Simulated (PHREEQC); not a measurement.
Model water analysis in mg/kgw, 25 °C, pH 2.08, pe 8.4:

```json
[
 {"constituent": "Na", "mg/kgw": "102"},
 {"constituent": "K", "mg/kgw": "3.47"},
 {"constituent": "Ca", "mg/kgw": "257"},
 {"constituent": "Mg", "mg/kgw": "1.12"},
 {"constituent": "Cl", "mg/kgw": "107"},
 {"constituent": "S(6) as SO4", "mg/kgw": "1530"},
 {"constituent": "Ni", "mg/kgw": "4.12"},
 {"constituent": "Ba", "mg/kgw": "0.386"},
 {"constituent": "Cu(2)", "mg/kgw": "1.52"}
]
```

Valence states are taken as typed.

The numbers come from PHREEQC with the ion-association model, wateq4f.dat.

Problem. Give the saturation index SI = log(IAP/K) of Morenosite (NiSO4:7H2O), Gypsum (CaSO4:2H2O), Epsomite (MgSO4:7H2O), Barite (BaSO4), Chalcanthite (CuSO4:5H2O), before anything precipitates. Which could form?

Solution. Morenosite -4.60; Gypsum -0.42; Epsomite -5.01; Barite +1.45; Chalcanthite -4.78. Supersaturated: Barite. (pH 2.08.)
